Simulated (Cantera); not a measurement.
Predominance diagram of Li at 750 K against the partial pressures of N2 and Cl2 (log10, bar). Source: NASA polynomial tables (part measured, part estimated), evaluated in Cantera. Candidates: Li(l), LiCl(s), Li3N(s). Only these pure phases compete in this equilibrium. 

Q: Which phase is stable at these pairs, and which metal-bearing vapour leads over it? (-2.9, -4.8); (-17.1, -57); (-20, -14.2); (-5.7, 0); (-8.6, -42.8); (-8.6, -52.2); (-18.6, -52.2)

A: 
| log p(N2) | log p(Cl2) | phase | chief vapour | log p (bar) |
|---|---|---|---|---|
| -2.9 | -4.8 | LiCl(s) | Li2Cl2 | -6.7 |
| -17.1 | -57 | Li(l) | Li | -5.6 |
| -20 | -14.2 | LiCl(s) | Li2Cl2 | -6.7 |
| -5.7 | 0 | LiCl(s) | Li2Cl2 | -6.7 |
| -8.6 | -42.8 | LiCl(s) | Li2Cl2 | -6.7 |
| -8.6 | -52.2 | Li3N(s) | Li | -5.7 |
| -18.6 | -52.2 | Li(l) | Li | -5.6 |
